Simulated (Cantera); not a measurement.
## Reactions in the system B-F-N

Cantera with NASA thermochemical tables; ideal gases at 1 bar, condensed phases pure. Values are per mole of reaction as written; species without (g) are pure solids or liquids, kept so even where they would boil at 1 bar.

2 N(g) + 2 BF3(g) = 3 F2(g) + 2 BN

```csv
T (K),ΔH° (kJ),ΔS° (J/K),ΔG° (kJ),log10 K
1148,825.4,-177.8,1029.6,-46.85
1248,826.3,-177.1,1047.3,-43.84
1348,827.4,-176.3,1065.0,-41.27
1448,828.4,-175.5,1082.6,-39.05
1548,829.6,-174.8,1100.1,-37.12
1648,830.7,-174.0,1117.6,-35.42
1748,831.9,-173.3,1134.9,-33.91
```
